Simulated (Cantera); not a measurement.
Standard-state values (1 bar) from the NASA 1993 polynomials, evaluated with Cantera. Values are per mole of reaction as written; species without (g) are pure solids or liquids, kept so even where they would boil at 1 bar. VN, VO: taken at fixed stoichiometry.

3 VN + V2O5 ⇌ 5 VO + 3 N(g)

```tsv
T (K)	ΔH° (kJ)	ΔS° (J/K)	ΔG° (kJ)	log10 K	condensed phases
675	1470.5	434.6	1177.1	-91.09	VN(s), V2O5(s), VO(s)
725	1471.3	435.8	1155.4	-83.24	VN(s), V2O5(s), VO(s)
775	1472.1	436.9	1133.5	-76.40	VN(s), V2O5(s), VO(s)
825	?	?	?	?	VN(s), V2O5(s), VO(s)
875	?	?	?	?	VN(s), V2O5(s), VO(s)
925	1474.8	440.0	1067.8	-60.30	VN(s), V2O5(s), VO(s)
975	1411.0	372.3	1048.0	-56.14	VN(s), V2O5(l), VO(s)
1025	?	?	?	?	VN(s), V2O5(l), VO(s)
1075	?	?	?	?	VN(s), V2O5(l), VO(s)
1125	1413.3	374.5	991.9	-46.06	VN(s), V2O5(l), VO(s)
```

**Question.** What belongs in the gaps?

**Answer.** 
- 825, ΔH° (kJ): 1473.0
- 825, ΔS° (J/K): 437.9
- 825, ΔG° (kJ): 1111.7
- 825, log10 K: -70.38
- 875, ΔH° (kJ): 1473.9
- 875, ΔS° (J/K): 439.0
- 875, ΔG° (kJ): 1089.8
- 875, log10 K: -65.05
- 1025, ΔH° (kJ): 1411.6
- 1025, ΔS° (J/K): 373.0
- 1025, ΔG° (kJ): 1029.3
- 1025, log10 K: -52.45
- 1075, ΔH° (kJ): 1412.4
- 1075, ΔS° (J/K): 373.7
- 1075, ΔG° (kJ): 1010.6
- 1075, log10 K: -49.11
